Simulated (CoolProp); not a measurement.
The fluid at 293.15 K and 2.22 MPa is throttled through a valve to 1.33 MPa with no heat exchange. The same conditions are run with several fluids, on thermodynamics alone (safety and materials aside).

Values from CoolProp's reference Helmholtz-energy equation of state of each fluid (octamethyltrisiloxane (MDM): Thol 2017; n-perfluoropentane: Gao 2022; chlorine: Thol 2021; diethyl ether: Thol 2014; the fluoroketone C6F12O (FK-5-1-12): McLinden 2015).

```json
[
 {"fluid": "octamethyltrisiloxane (MDM)", "temperature change (K)": "___", "final density (kg/m³)": "___"},
 {"fluid": "n-perfluoropentane", "temperature change (K)": "+0.2", "final density (kg/m³)": "___"},
 {"fluid": "chlorine", "temperature change (K)": "+0.2", "final density (kg/m³)": "___"},
 {"fluid": "diethyl ether", "temperature change (K)": "___", "final density (kg/m³)": "___"},
 {"fluid": "the fluoroketone C6F12O (FK-5-1-12)", "temperature change (K)": "+0.2", "final density (kg/m³)": "___"}
]
```

Question: Fill in the missing entries.

Answer: 
- octamethyltrisiloxane (MDM), temperature change (K): +0.4
- octamethyltrisiloxane (MDM), final density (kg/m³): 822
- n-perfluoropentane, final density (kg/m³): 1630
- chlorine, final density (kg/m³): 1410
- diethyl ether, temperature change (K): +0.3
- diethyl ether, final density (kg/m³): 715
- the fluoroketone C6F12O (FK-5-1-12), final density (kg/m³): 1620
